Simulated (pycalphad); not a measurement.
Source of the numbers: pycalphad with the COST 507 light-alloy database (1999); pressure 1 atm. No gas phase is included, though pure Mn would boil below 2350 K. These are 1990s assessments: newer ones move some temperatures and phases. Diffusion is slow at the low end, where real alloys seldom reach equilibrium.

Molar enthalpy of Mn-38.7Si (at.%) in equilibrium (SER reference):

```tsv
T (K)	H (kJ/mol)	phases
2350	68.95	liquid
2270	65.75	liquid
2190	62.56	liquid
2110	59.36	liquid
2030	56.16	liquid
1950	52.97	liquid
1870	49.77	liquid
1790	46.58	liquid
1710	43.38	liquid
1630	40.18	liquid
1590	38.58	liquid
1550	25.27	liquid + MN5SI3
1510	11.21	MN5SI3 + MNSI
1470	9.91	MN5SI3 + MNSI
1390	7.33	MN5SI3 + MNSI
1310	4.78	MN5SI3 + MNSI
1230	2.25	MN5SI3 + MNSI
1150	-0.25	MN5SI3 + MNSI
1070	-2.72	MN5SI3 + MNSI
990	-5.17	MN5SI3 + MNSI
910	-7.59	MN5SI3 + MNSI
830	-9.98	MN5SI3 + MNSI
750	-12.34	MN5SI3 + MNSI
670	-14.68	MN5SI3 + MNSI
590	-16.98	MN5SI3 + MNSI
510	-19.26	MN5SI3 + MNSI
```

Cooling from 1590 K to 1510 K, across the freezing range, releases 27.4 kJ/mol, or 614 J/g. The slope is 40 J/(mol K) in the liquid and 32 J/(mol K) just below the solidus, where it includes any heat of precipitation. Liquidus 1554 K, solidus 1513 K. Changes were sought between steps of 40 K, so a narrower field can be missed.

Database names, with the compositions (at.%) that they take in these runs: MN5SI3: Mn 62 Si 38; MNSI: Mn 50 Si 50.
